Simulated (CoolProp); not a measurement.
A single-stage vapour-compression cycle with the fluid: evaporating at 234.15 K (dew point), condensing at 303.15 K (bubble point), superheat 2 K, subcooling 2 K, compressor efficiency 0.6, no pressure losses. The same conditions are run with several fluids, on thermodynamics alone (safety and materials aside).

The numbers come from the reference Helmholtz-energy equation of state of each fluid (dimethyl ether: Wu 2011; R1234yf: Lemmon 2022; R125: Lemmon 2005; n-butane: Bücker 2006; isobutene: Lemmon 2005; fluoroethane (R161): Wu 2012) in CoolProp.

**Question.** Rank dimethyl ether, R1234yf, R125, n-butane, isobutene, fluoroethane (R161) by cooling COP, highest first.

**Answer.** dimethyl ether (1.57), isobutene (1.56), n-butane (1.54), fluoroethane (R161) (1.53), R1234yf (1.37), R125 (1.24)

```
fluid                pressure ratio  discharge temperature (K)  refrigerating effect (kJ/kg)  volumetric capacity (kJ/m³)
-------------------  --------------  -------------------------  ----------------------------  ---------------------------
dimethyl ether                 13.0                      384.0                           329                          412
R1234yf                        12.0                      331.9                           101                          396
R125                           10.1                      333.2                          77.0                          774
n-butane                       16.0                      344.4                           267                          142
isobutene                      14.9                      352.8                           273                          188
fluoroethane (R161)            11.2                      390.7                           287                          687
```
